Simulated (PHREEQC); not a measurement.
Part of a PHREEQC output (ion-association model, wateq4f.dat) (species under 1e-09 mol/kgw left out):

```
Initial solution 1.

-----------------------------Solution composition------------------------------

	Elements           Molality       Moles

	F                 3.960e-03   3.960e-03
	Na                1.320e-03   1.320e-03
	Si                6.600e-04   6.600e-04

----------------------------Description of solution----------------------------

                                       pH  =   3.284      Charge balance
                                       pe  =   4.000
                        Activity of water  =   1.000
                 Ionic strength (mol/kgw)  =   2.058e-03
                       Mass of water (kg)  =   1.000e+00
                 Total alkalinity (eq/kg)  =  -2.640e-03
                       Temperature (°C)  =  35.00
                  Electrical balance (eq)  =  -6.601e-13
 Percent error, 100*(Cat-|An|)/(Cat+|An|)  =  -0.00
                               Iterations  =  14
                                  Total H  = 1.110162e+02
                                  Total O  = 5.550808e+01

----------------------------Distribution of species----------------------------

                                               Log       Log       Log    mole V
   Species          Molality    Activity  Molality  Activity     Gamma  cm³/mol

   H+              5.455e-04   5.201e-04    -3.263    -3.284    -0.021      0.00
   H2O             5.551e+01   9.999e-01     1.744    -0.000     0.000     18.12
F             3.960e-03
   F-              1.471e-03   1.397e-03    -2.832    -2.855    -0.022     (0)
   HF              1.308e-03   1.309e-03    -2.883    -2.883     0.000     (0)
   SiF6-2          1.930e-04   1.577e-04    -3.714    -3.802    -0.088     (0)
   HF2-            7.887e-06   7.491e-06    -5.103    -5.125    -0.022     (0)
   H2F2            3.091e-06   3.093e-06    -5.510    -5.510     0.000     (0)
   NaF             1.007e-06   1.008e-06    -5.997    -5.997     0.000     (0)
Na            1.320e-03
   Na+             1.319e-03   1.254e-03    -2.880    -2.902    -0.022     (0)
   NaF             1.007e-06   1.008e-06    -5.997    -5.997     0.000     (0)
Si            6.600e-04
   H4SiO4          4.670e-04   4.672e-04    -3.331    -3.330     0.000     (0)
   SiF6-2          1.930e-04   1.577e-04    -3.714    -3.802    -0.088     (0)

------------------------------Saturation indices-------------------------------

  Phase               SI** log IAP   log K(308 K,   1 atm)

  Chalcedony        0.11     -3.33   -3.44  SiO2
  Cristobalite      0.13     -3.33   -3.46  SiO2
  H2(g)           -14.57    -17.76   -3.19  H2
  H2O(g)           -1.26     -0.00    1.26  H2O
  O2(g)           -50.78    -53.74   -2.96  O2
  Quartz            0.51     -3.33   -3.84  SiO2
  Silicagel        -0.42     -3.33   -2.91  SiO2
  SiO2(a)          -0.70     -3.33   -2.63  SiO2

**For a gas, SI = log10(fugacity). Fugacity = pressure * phi / 1 atm.
  For ideal gases, phi = 1.
```

Question: What share of the F does its main species hold, and what mean charge does dissolved F carry?

Answer: F- holds 37 % of the F; over all its species the charge per F is -0.47.

Precipitation was switched off in this run. Examples of supersaturated solids here: Quartz (slow to form), Chalcedony (slow to form). Others may be too. SiF6-2 is the database's only silicon fluoride. Rows of some solids may be left out of the saturation table. The pe isn't typed and stays at its default of 4, so the indices of metals, sulfur and redox gases mean little. Solids whose constants lack an enthalpy keep their 25 °C log K in the table.
